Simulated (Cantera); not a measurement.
What does this Cantera script print?

```python
import numpy as np
import cantera as ct

gas = ct.Solution("gri30.yaml")
gas.TPX = 700, 13332, {'C2H4': 1, 'O2': 2.31, 'N2': 8.68}
flame = ct.FreeFlame(gas, width=0.16)
flame.set_refine_criteria(ratio=3, slope=0.08, curve=0.16)
flame.transport_model = "mixture-averaged"
flame.solve(loglevel=0, auto=True)
z, T = flame.grid, flame.T
thick = (T[-1] - T[0]) / np.gradient(T, z).max()
show = ['C2H4', 'O2', 'H', 'C2H', 'NO2', 'CH4']
print(f"laminar burning velocity  {flame.velocity[0] * 100:.3f} cm/s")
print(f"burnt temperature         {T[-1]:.1f} K")
print(f"thermal thickness         {thick * 1e3:.4f} mm")
print(f"grid points               {len(z)}")
z0 = z[flame.heat_release_rate.argmax()]
print(f"{'z/mm':>9s}{'T/K':>9s}{'u/(m/s)':>9s}" + "".join(f"{s:>11s}" for s in show))
rows = []
for k in (-3, -2, -1.5, -1, -0.5, -0.25, 0, 0.25, 0.5, 1, 2, 4, 8):
    zz = z0 + k * thick
    rows.append([k * thick, np.interp(zz, z, T), np.interp(zz, z, flame.velocity),
                 *(np.interp(zz, z, flame.X[gas.species_index(s)]) for s in show)])
    print(f"{rows[-1][0] * 1e3:9.3f}{rows[-1][1]:9.1f}{rows[-1][2]:9.3f}" + "".join(f"{x:11.3e}" for x in rows[-1][3:]))
```

Result:

```
laminar burning velocity  414.605 cm/s
burnt temperature         2451.5 K
thermal thickness         1.5873 mm
grid points               168
     z/mm      T/K  u/(m/s)       C2H4         O2          H        C2H        NO2        CH4
   -4.762    700.0    4.147  8.339e-02  1.926e-01  1.633e-11  1.398e-23  1.222e-13  6.571e-09
   -3.175    700.1    4.150  8.332e-02  1.925e-01  3.488e-09  6.138e-20  4.049e-12  1.483e-07
   -2.381    700.7    4.160  8.318e-02  1.921e-01  1.283e-07  2.798e-17  4.982e-11  1.323e-06
   -1.587    711.8    4.246  8.240e-02  1.902e-01  6.736e-06  3.478e-14  1.056e-09  2.178e-05
   -0.794    983.4    6.010  6.819e-02  1.637e-01  6.539e-04  3.841e-09  1.043e-08  4.989e-04
   -0.397   1388.5    8.716  4.082e-02  1.209e-01  2.825e-03  9.077e-07  1.194e-08  8.827e-04
    0.000   1788.3   11.515  1.237e-02  7.489e-02  6.879e-03  1.663e-05  6.224e-09  6.894e-04
    0.397   2049.4   13.365  1.545e-03  4.226e-02  1.191e-02  3.231e-05  1.783e-09  2.537e-04
    0.794   2154.1   14.087  8.611e-05  2.488e-02  1.634e-02  1.145e-05  8.477e-10  5.102e-05
    1.587   2189.6   14.284  8.954e-08  1.338e-02  2.134e-02  1.381e-07  1.005e-09  7.513e-07
    3.175   2203.1   14.317  1.599e-12  9.835e-03  2.391e-02  3.910e-11  1.105e-09  3.129e-10
    6.349   2212.3   14.354  1.378e-18  9.035e-03  2.428e-02  5.185e-16  1.210e-09  4.389e-15
   12.698   2224.0   14.416  9.481e-24  8.747e-03  2.355e-02  1.399e-20  1.479e-09  1.152e-16
```

Computed with Cantera and GRI-Mech 3.0 (53 species, 325 reactions). GRI-Mech 3.0 was tuned for natural gas; its chemistry of ethylene as a main component is partial and can be far from experiment. Burning velocities carry a grid error of a few per cent, more on coarse grids.
